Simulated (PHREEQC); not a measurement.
Dissolve 0.49 mmol/kgw NaAsO2, 2.9 mmol/kgw Na3PO4 and 0.19 mmol/kgw NaOH at 45 °C. It is in equilibrium with CO2 at log p = 0 (atm). Otherwise closed; pH follows from the charge balance.

Model: ion-association model, wateq4f.dat, run in PHREEQC.

Give the saturation index SI = log(IAP/K) of Nahcolite (NaHCO3), Arsenolite (As2O3), before anything precipitates. Which could form?

Nahcolite -3.94; Arsenolite -5.57. All of them are undersaturated. (pH 5.72.)

H3PO4, which wateq4f.dat lacks, is added to it with the constant of phreeqc.dat. Constants without temperature data keep their 25 °C values here.
